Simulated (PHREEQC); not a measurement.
Consider water at 20 °C with 0.019 mol Al2(SO4)3, 4.3e-05 mol CaCl2, 0.0042 mol H2SO4 and 0.071 mol NaCl per kg of water. Closed to the air; pH follows from the charge balance.

The numbers come from PHREEQC with the ion-association model, phreeqc.dat.

### Question
Give the saturation index SI = log(IAP/K) of Gibbsite (Al(OH)3), Gypsum (CaSO4:2H2O), Halite (NaCl), before anything precipitates. Which could form?

### Answer
Gibbsite -4.28; Gypsum -2.59; Halite -4.13. All of them are undersaturated. (pH 2.37.)
